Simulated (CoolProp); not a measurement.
Vapour-liquid equilibrium of R125 (1) + CF3OCH3 (HFE-143m) (2) at 0.407 MPa; x and y are mole fractions of (1).

Values from CoolProp's multi-fluid Helmholtz-energy mixture model, Lemmon 2005 and Akasaka 2012; pair parameters Bell 2016.

```tsv
x	bubble temperature (°C)	y at the bubble point	dew temperature at overall composition x (°C)	liquid density (mol/L)
0.05	11.8	0.099	12.8	11.31
0.125	9.0	0.234	11.3	11.36
0.2	6.3	0.354	9.7	11.40
0.275	3.8	0.459	8.1	11.43
0.35	1.3	0.551	6.4	11.46
0.425	-1.0	0.632	4.6	11.49
0.5	-3.2	0.703	2.7	11.51
0.575	-5.2	0.764	0.7	11.53
0.65	-7.2	0.819	-1.5	11.54
0.725	-9.0	0.866	-3.9	11.55
0.8	-10.7	0.909	-6.5	11.55
0.875	-12.3	0.946	-9.3	11.55
0.95	-13.9	0.980	-12.5	11.55
```

No azeotrope shows between x = 0.05 and 0.95.

Pair parameters are fitted to limited data, so mixtures are less certain than the pure fluids.
